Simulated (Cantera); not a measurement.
Feed: 1 mol Si, 4.8 mol HBr, held at 750 K and 9.20 mbar.

Cantera equilibrium calculation (NASA polynomials, part measured and part estimated; ideal gas, pure solids and liquids). Candidate condensed phases: Br₂, Si; 19 gas species. Equilibrium is a limit: real reactors are often held back by kinetics, nucleation or transport.

Base state: H₂ 0.526, SiBr₄ 0.263, HBr 0.211, SiHBr₃ 0.000161 (mole fractions); condensed: gas only.

### Question
What changes in the equilibrium state with this change: temperature from 750 K to 1498.15 K?

### Answer
| species | before | after |
|---|---|---|
| HBr | 0.211 | 0.533 |
| H₂ | 0.526 | 0.237 |
| SiBr₂ | 1.25e-8 | 0.187 |
| SiBr₄ | 0.263 | 0.0117 |
| Br | 2.69e-8 | 0.0199 |
| SiBr₃ | 1.01e-6 | 0.0107 |
| H | <1e-9 | 8.73e-5 |
| Br₂ | <1e-9 | 4.16e-5 |
| SiBr | <1e-9 | 2.24e-5 |
The tables' values for SiBr₃, SiBr are old estimates; treat these amounts as uncertain.

### Question
What changes in the equilibrium state with this change: HBr from 4.8 to 2.2 mol?

### Answer
```json
[
 {"species": "H₂", "before": "0.526", "after": "0.660"},
 {"species": "SiBr₄", "before": "0.263", "after": "0.325"},
 {"species": "SiHBr₃", "before": "0.000161", "after": "0.00882"},
 {"species": "HBr", "before": "0.211", "after": "0.00595"},
 {"species": "SiH₂Br₂", "before": "4.57e-8", "after": "0.000111"},
 {"species": "SiBr₂", "before": "1.25e-8", "after": "2.44e-5"},
 {"species": "SiBr₃", "before": "1.01e-6", "after": "4.97e-5"},
 {"species": "Si(s), mol", "before": "0", "after": "0.449"}
]
```
The tables' values for SiBr₃ are old estimates; treat these amounts as uncertain.

### Question
What changes in the equilibrium state with this change: temperature from 750 K to 948 K?

### Answer
| species | before | after |
|---|---|---|
| H₂ | 0.526 | 0.524 |
| SiBr₄ | 0.263 | 0.261 |
| HBr | 0.211 | 0.213 |
| SiBr₂ | 1.25e-8 | 0.000150 |
| SiBr₃ | 1.01e-6 | 0.000323 |
The tables' values for SiBr₃ are old estimates; treat these amounts as uncertain.
